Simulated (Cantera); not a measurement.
Standard-state values (1 bar) from the NASA 1993 polynomials, evaluated with Cantera. Values are per mole of reaction as written; species without (g) are pure solids or liquids, kept so even where they would boil at 1 bar.

3 H2(g) + N2(g) + 2 HCl(g) ⇌ 2 NH4Cl

```
T (K)  ΔH° (kJ)  ΔS° (J/K)  ΔG° (kJ)  log10 K
-----  --------  ---------  --------  -------
300           ?          ?         ?        ?
400      -443.0     -763.4    -137.6    17.97
450      -441.1     -758.9     -99.6    11.56
500      -432.8     -740.8     -62.4     6.52
550           ?          ?         ?        ?
600           ?          ?         ?        ?
650      -429.6     -735.5      48.4    -3.89
700           ?          ?         ?        ?
750      -424.9     -728.8     121.6    -8.47
```

Q: Fill in the missing entries.

A: 
- 300, ΔH° (kJ): -444.5
- 300, ΔS° (J/K): -767.5
- 300, ΔG° (kJ): -214.2
- 300, log10 K: 37.30
- 550, ΔH° (kJ): -432.3
- 550, ΔS° (J/K): -739.8
- 550, ΔG° (kJ): -25.4
- 550, log10 K: 2.41
- 600, ΔH° (kJ): -431.2
- 600, ΔS° (J/K): -738.0
- 600, ΔG° (kJ): 11.6
- 600, log10 K: -1.01
- 700, ΔH° (kJ): -427.5
- 700, ΔS° (J/K): -732.4
- 700, ΔG° (kJ): 85.1
- 700, log10 K: -6.35
